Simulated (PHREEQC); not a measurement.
Part of a PHREEQC output (ion-association model, wateq4f.dat) (species under 1e-09 mol/kgw left out):

```
Initial solution 1.

-----------------------------Solution composition------------------------------

	Elements           Molality       Moles

	Cl                5.120e-02   5.120e-02
	K                 3.800e-02   3.800e-02
	Ni                9.860e-02   9.860e-02
	S(6)              9.200e-02   9.200e-02

----------------------------Description of solution----------------------------

                                       pH  =   5.994      Charge balance
                                       pe  =   4.000
                        Activity of water  =   0.996
                 Ionic strength (mol/kgw)  =   2.550e-01
                       Mass of water (kg)  =   1.000e+00
                 Total alkalinity (eq/kg)  =  -9.921e-15
                       Temperature (°C)  =  25.00
                  Electrical balance (eq)  =   4.228e-10
 Percent error, 100*(Cat-|An|)/(Cat+|An|)  =   0.00
                               Iterations  =   7
                                  Total H  = 1.110124e+02
                                  Total O  = 5.587422e+01

----------------------------Distribution of species----------------------------

                                               Log       Log       Log    mole V
   Species          Molality    Activity  Molality  Activity     Gamma  cm³/mol

   H+              1.286e-06   1.014e-06    -5.891    -5.994    -0.103      0.00
   OH-             1.431e-08   9.836e-09    -7.844    -8.007    -0.163     (0)
   H2O             5.551e+01   9.960e-01     1.744    -0.002     0.000     18.07
Cl            5.120e-02
   Cl-             4.894e-02   3.393e-02    -1.310    -1.469    -0.159     (0)
   NiCl+           1.930e-03   1.424e-03    -2.715    -2.847    -0.132     (0)
   NiCl2           1.654e-04   1.754e-04    -3.782    -3.756     0.025     (0)
K             3.800e-02
   K+              3.497e-02   2.424e-02    -1.456    -1.615    -0.159     (0)
   KSO4-           3.033e-03   2.218e-03    -2.518    -2.654    -0.136     (0)
Ni            9.860e-02
   Ni+2            5.640e-02   1.670e-02    -1.249    -1.777    -0.528     (0)
   NiSO4           4.000e-02   4.242e-02    -1.398    -1.372     0.025     (0)
   NiCl+           1.930e-03   1.424e-03    -2.715    -2.847    -0.132     (0)
   NiCl2           1.654e-04   1.754e-04    -3.782    -3.756     0.025     (0)
   Ni(SO4)2-2      1.002e-04   2.967e-05    -3.999    -4.528    -0.528     (0)
   NiOH+           3.071e-06   2.266e-06    -5.513    -5.645    -0.132     (0)
   Ni(OH)2         1.521e-09   1.613e-09    -8.818    -8.792     0.025     (0)
S(6)          9.200e-02
   SO4-2           4.876e-02   1.302e-02    -1.312    -1.885    -0.573     (0)
   NiSO4           4.000e-02   4.242e-02    -1.398    -1.372     0.025     (0)
   KSO4-           3.033e-03   2.218e-03    -2.518    -2.654    -0.136     (0)
   Ni(SO4)2-2      1.002e-04   2.967e-05    -3.999    -4.528    -0.528     (0)
   HSO4-           1.803e-06   1.284e-06    -5.744    -5.892    -0.147     (0)

------------------------------Saturation indices-------------------------------

  Phase               SI** log IAP   log K(298 K,   1 atm)

  Bunsenite        -2.24     10.21   12.45  NiO
  H2(g)           -19.99    -23.14   -3.15  H2
  H2O(g)           -1.51     -0.00    1.51  H2O
  Morenosite       -1.31     -3.67   -2.36  NiSO4:7H2O
  Ni(OH)2          -0.59     10.21   10.80  Ni(OH)2
  Ni4(OH)6SO4      -5.04     26.96   32.00  Ni4(OH)6SO4
  O2(g)           -43.21    -46.11   -2.89  O2
  Retgersite       -1.63     -3.67   -2.04  NiSO4:6H2O

**For a gas, SI = log10(fugacity). Fugacity = pressure * phi / 1 atm.
  For ideal gases, phi = 1.
```

Problem. What share of the S does its main species hold, and what mean charge does dissolved S carry?

Solution. SO4-2 holds 53 % of the S; over all its species the charge per S is -1.10.

This is a speciation only: nothing precipitates in the calculation. Complexes and solids missing from the database can't appear. Rows of some solids may be left out of the saturation table. The pe isn't typed and stays at its default of 4, so the indices of metals, sulfur and redox gases mean little.
